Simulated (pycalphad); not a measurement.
CALPHAD calculation (pycalphad, COST 507 light-alloy database (1999)), 1 atm. The data set is of 1999 and partly superseded. The system is extrapolated from its subsystems; higher-order compounds may be missing.

**Question.** How does the equilibrium phase assembly of Al-6.38Si-6.78Cu (at.%) change on cooling from 1577 °C to 257 °C?

**Answer.** 
```csv
T (°C),phases above,phases below
576.8,LIQUID,FCC_A1 + LIQUID
538.1,FCC_A1 + LIQUID,DIAMOND_A4 + FCC_A1 + LIQUID
512.0,DIAMOND_A4 + FCC_A1 + LIQUID,ALCU_THETA + DIAMOND_A4 + FCC_A1
```
Changes were sought between steps of 40 K, so a narrower field can be missed.

Database names, with the compositions (at.%) that they take in these runs: ALCU_THETA: Al 67 Cu 32. FCC_A1 is fcc; DIAMOND_A4 is diamond (Si).
